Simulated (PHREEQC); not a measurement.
Part of a PHREEQC output (ion-association model, wateq4f.dat) (species under 1e-09 mol/kgw left out):

```
Initial solution 1.

-----------------------------Solution composition------------------------------

	Elements           Molality       Moles

	F                 8.500e-04   8.500e-04
	P                 2.400e-01   2.400e-01
	Si                5.300e-07   5.300e-07

----------------------------Description of solution----------------------------

                                       pH  =   1.429      Charge balance
                                       pe  =   4.000
                        Activity of water  =   0.995
                 Ionic strength (mol/kgw)  =   4.333e-02
                       Mass of water (kg)  =   1.000e+00
                 Total alkalinity (eq/kg)  =  -2.408e-01
                       Temperature (°C)  =  25.00
                  Electrical balance (eq)  =   1.820e-16
 Percent error, 100*(Cat-|An|)/(Cat+|An|)  =   0.00
                               Iterations  =  13
                                  Total H  = 1.117333e+02
                                  Total O  = 5.646622e+01

----------------------------Distribution of species----------------------------

                                               Log       Log       Log    mole V
   Species          Molality    Activity  Molality  Activity     Gamma  cm³/mol

   H+              4.333e-02   3.724e-02    -1.363    -1.429    -0.066      0.00
   H2O             5.551e+01   9.952e-01     1.744    -0.002     0.000     18.07
F             8.500e-04
   HF              8.280e-04   8.363e-04    -3.082    -3.078     0.004     (0)
   F-              1.824e-05   1.497e-05    -4.739    -4.825    -0.086     (0)
   H2F2            1.805e-06   1.823e-06    -5.744    -5.739     0.004     (0)
   HF2-            5.853e-08   4.805e-08    -7.233    -7.318    -0.086     (0)
P             2.400e-01
   H3PO4           1.967e-01   1.987e-01    -0.706    -0.702     0.004     (0)
   H2PO4-          4.331e-02   3.623e-02    -1.363    -1.441    -0.078     (0)
   HPO4-2          1.252e-07   6.039e-08    -6.903    -7.219    -0.316     (0)
Si            5.300e-07
   H4SiO4          5.300e-07   5.353e-07    -6.276    -6.271     0.004     (0)

------------------------------Saturation indices-------------------------------

  Phase               SI** log IAP   log K(298 K,   1 atm)

  Chalcedony       -2.72     -6.27   -3.55  SiO2
  Cristobalite     -2.68     -6.27   -3.59  SiO2
  H2(g)           -10.86    -14.01   -3.15  H2
  H2O(g)           -1.51     -0.00    1.51  H2O
  O2(g)           -61.48    -64.37   -2.89  O2
  Quartz           -2.29     -6.27   -3.98  SiO2
  Silicagel        -3.25     -6.27   -3.02  SiO2
  SiO2(a)          -3.56     -6.27   -2.71  SiO2

**For a gas, SI = log10(fugacity). Fugacity = pressure * phi / 1 atm.
  For ideal gases, phi = 1.
```

Problem. What share of the F does its main species hold, and what mean charge does dissolved F carry?

Solution. HF holds 97 % of the F; over all its species the charge per F is -0.02.

No solid was allowed to form. H3PO4, which wateq4f.dat lacks, is added to it with the constant of phreeqc.dat. SiF6-2 is the database's only silicon fluoride. Rows of some solids may be left out of the saturation table. The pe isn't typed and stays at its default of 4, so the indices of metals, sulfur and redox gases mean little.
